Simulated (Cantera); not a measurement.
Thermodynamics of hydrogen reduction and annealing atmospheres, feed FeS2 + H2 + H2O

Feed: 1 mol FeS2, a varied amount of H2, 0.058 mol H2O, held at 4.30 bar.

These are equilibrium values from Cantera (NASA tables, ideal gas, pure condensed phases), not measurements of a reactor. Candidate condensed phases: Fe, FeO, Fe(OH)2, Fe(OH)3, FeS, FeSO4, FeS2, Fe2O3, Fe2(SO4)3, Fe3O4, H2O, H2SO4, S; 22 gas species. Metal and sulfide melt together well below either melting point, which pure phases cannot show. Mutual solubility and eutectic melting of coexisting phases are not modelled. FeS: taken at fixed stoichiometry. Rates play no part.

Stable condensed phases:

```
T in K \ n(H2) in mol
         180 230 290 340 400 460 510 570 630 680 740 790
   2150    A   A   A   A   A   A   A   A   A   A   A   A
   2000    A   A   A   A   A   A   A   A   A   A   A   A
   1850    A   A   A   A   A   A   A   A   A   A   A   A
   1700    A   A   A   A   A   A   A   A   A   A   A   A
   1550    A   A   A   A   A   A   A   A   A   A   A   A
   1400    B   A   A   A   A   A   A   A   A   A   A   A
   1250    C   B   B   B   A   A   A   A   A   A   A   A
   1100    C   C   C   C   C   B   B   B   B   B   B   B
    950    C   C   C   C   C   C   C   C   C   C   C   C
    800    C   C   C   C   C   C   C   C   C   C   C   C
    650    C   C   C   C   C   C   C   C   C   C   C   C
```

A: Fe; B: Fe + FeS; C: FeS.
